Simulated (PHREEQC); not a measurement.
PHREEQC input (ion-association model, phreeqc.dat):

```
SOLUTION 1
  temp 70
  units mol/kgw
  pH 7 charge
  S(6) 0.190079
  Ca 7.9e-05
  Na 0.38
  Cl 0.00021
  K 0.00021
END
```

Output (species under 1e-12 mol/kgw left out):

```
Initial solution 1.

-----------------------------Solution composition------------------------------

	Elements           Molality       Moles

	Ca                7.900e-05   7.900e-05
	Cl                2.100e-04   2.100e-04
	K                 2.100e-04   2.100e-04
	Na                3.800e-01   3.800e-01
	S(6)              1.901e-01   1.901e-01

----------------------------Description of solution----------------------------

                                       pH  =   6.834      Charge balance
                                       pe  =   4.000
    Specific Conductance (µS/cm,  70°C)  = 50512
                        Density (g/cm³)  =   1.00047
                               Volume (L)  =   1.02653
                        Activity of water  =   0.991
                 Ionic strength (mol/kgw)  =   4.611e-01
                       Mass of water (kg)  =   1.000e+00
                 Total alkalinity (eq/kg)  =   2.747e-17
                       Temperature (°C)  =  70.00
                  Electrical balance (eq)  =   5.551e-17
 Percent error, 100*(Cat-|An|)/(Cat+|An|)  =   0.00
                               Iterations  =   8
                                  Total H  = 1.110124e+02
                                  Total O  = 5.626653e+01

----------------------------Distribution of species----------------------------

                                               Log       Log       Log    mole V
   Species          Molality    Activity  Molality  Activity     Gamma  cm³/mol

   OH-             1.774e-06   1.092e-06    -5.751    -5.962    -0.211     -2.80
   H+              1.951e-07   1.466e-07    -6.710    -6.834    -0.124      0.00
   H2O             5.551e+01   9.912e-01     1.744    -0.004     0.000     18.43
Ca            7.900e-05
   CaSO4           4.425e-05   4.921e-05    -4.354    -4.308     0.046      8.53
   Ca+2            3.475e-05   8.114e-06    -4.459    -5.091    -0.632    -16.76
   CaHSO4+         1.540e-10   1.094e-10    -9.813    -9.961    -0.149     (0)
   CaOH+           1.281e-11   9.102e-12   -10.892   -11.041    -0.149     (0)
Cl            2.100e-04
   Cl-             2.100e-04   1.327e-04    -3.678    -3.877    -0.199     18.63
K             2.100e-04
   K+              1.583e-04   9.901e-05    -3.801    -4.004    -0.204     10.46
   KSO4-           5.174e-05   3.501e-05    -4.286    -4.456    -0.170     35.04
Na            3.800e-01
   Na+             3.254e-01   2.260e-01    -0.488    -0.646    -0.158      0.62
   NaSO4-          5.457e-02   3.692e-02    -1.263    -1.433    -0.170     17.39
S(6)          1.901e-01
   SO4-2           1.354e-01   2.544e-02    -0.868    -1.595    -0.726     19.39
   NaSO4-          5.457e-02   3.692e-02    -1.263    -1.433    -0.170     17.39
   KSO4-           5.174e-05   3.501e-05    -4.286    -4.456    -0.170     35.04
   CaSO4           4.425e-05   4.921e-05    -4.354    -4.308     0.046      8.53
   HSO4-           1.578e-06   1.121e-06    -5.802    -5.950    -0.149     42.24
   CaHSO4+         1.540e-10   1.094e-10    -9.813    -9.961    -0.149     (0)

------------------------------Saturation indices-------------------------------

  Phase               SI** log IAP   log K(343 K,   1 atm)

  Gypsum           -2.00     -6.69   -4.69  CaSO4:2H2O
  H2(g)           -21.85    -24.99   -3.14  H2
  H2O(g)           -0.52     -0.00    0.51  H2O
  Halite           -6.12     -4.52    1.60  NaCl
  O2(g)           -26.71    -29.80   -3.09  O2
  Sylvite          -8.98     -7.88    1.10  KCl

**For a gas, SI = log10(fugacity). Fugacity = pressure * phi / 1 atm.
  For ideal gases, phi = 1.
```

This is a speciation only: nothing precipitates in the calculation. Constants without temperature data keep their 25 °C values here. Rows of some solids may be left out of the saturation table. The pe isn't typed and stays at its default of 4, so the indices of metals, sulfur and redox gases mean little. Solids whose constants lack an enthalpy keep their 25 °C log K in the table.
